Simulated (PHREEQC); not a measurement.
0.01 mol of Quartz (SiO2) reacts with 1 kg of water at 10 °C by the database's rate law, with 1.2 m² per mol, salt factor 1. O2 is buffered at 0.21 atm. CO2 from the air is kept out. Precipitation was switched off in this run.

Model: ion-association model, phreeqc.dat, run in PHREEQC.

```csv
time (s),dissolved Si (mol/kgw),SI of Quartz
2.50e7,8.91e-10,-4.84
7.50e7,2.67e-9,-4.36
1.00e8,3.56e-9,-4.24
1.50e8,5.35e-9,-4.06
2.00e8,7.13e-9,-3.93
2.25e8,8.02e-9,-3.88
2.75e8,9.80e-9,-3.80
3.25e8,1.16e-8,-3.72
3.50e8,1.25e-8,-3.69
4.00e8,1.43e-8,-3.63
```

At this temperature some constants are extrapolated from 25 °C, and those without enthalpy data are left unchanged.
